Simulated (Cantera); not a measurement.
Charge: 1 mol CHF3, 1.2 mol H2, held at 1873.15 K and 10.0 mbar.

Method: chemical equilibrium by Gibbs-energy minimisation in Cantera with the NASA 1993 tables (ideal gas, pure condensed phases). Candidate condensed phases: C, C6H6, C7H8, C8H18; 95 gas species. Kinetics and transport are ignored.

Base state: HF 0.937, H2 0.0616, H 0.00160, C2H2 (acetylene) 1.93e-5 (mole fractions); condensed: C(graphite).

Task: What changes in the equilibrium state with this change: H2 from 1.2 to 1.6 mol?

Result: 
| species | before | after |
|---|---|---|
| HF | 0.937 | 0.832 |
| H2 | 0.0616 | 0.165 |
| H | 0.00160 | 0.00263 |
| C2H2 (acetylene) | 1.93e-5 | 5.16e-5 |
| C(graphite), mol | 1.000 | 1.000 |
